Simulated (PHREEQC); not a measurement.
Make-up at 20 °C: 0.0013 mol KHCO3, 1.9e-05 mol K2HPO4 and 2.9e-05 mol KCl per kg of water. Closed to the air; pH follows from the charge balance.

All values are PHREEQC results (ion-association model, wateq4f.dat), not measurements.

| Property | Result |
|---|---|
| pH | 8.34 |
| ionic strength | 0.00140 mol/kgw |
| total alkalinity | 1.32 meq/kg |

| species | molality | activity | log γ |
|---|---|---|---|
| K+ | 0.00137 | 0.00131 | -0.018 |
| HCO3- | 0.00127 | 0.00122 | -0.018 |
| Cl- | 2.90e-5 | 2.78e-5 | -0.018 |
| HPO4-2 | 1.78e-5 | 1.51e-5 | -0.071 |
| CO2 | 1.35e-5 | 1.35e-5 | 0.000 |
| CO3-2 | 1.32e-5 | 1.12e-5 | -0.071 |
| OH- | 1.54e-6 | 1.48e-6 | -0.018 |
| H2PO4- | 1.20e-6 | 1.15e-6 | -0.018 |
| KHPO4- | 4.01e-8 | 3.85e-8 | -0.018 |
| H+ | 4.78e-9 | 4.60e-9 | -0.017 |
| PO4-3 | 1.93e-9 | 1.34e-9 | -0.160 |

No solid was allowed to form. H3PO4, which wateq4f.dat lacks, is added to it with the constant of phreeqc.dat.
